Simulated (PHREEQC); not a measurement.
Dissolve 0.84 mol/kgw H2SO4, 0.0059 mol/kgw Li2SO4 and 0.001 mol/kgw Fe2(SO4)3 at 59 °C. Closed to the air; pH follows from the charge balance.

Model: ion-association model, phreeqc.dat, run in PHREEQC.

Give the saturation index SI = log(IAP/K) of Goethite (FeOOH), Hematite (Fe2O3), before anything precipitates. Which could form?

Goethite -2.91; Hematite -3.66. All of them are undersaturated. (pH 0.20.)

Ionic strength above about 0.7 mol/kgw puts this run outside the model's range. Constants without temperature data keep their 25 °C values here.
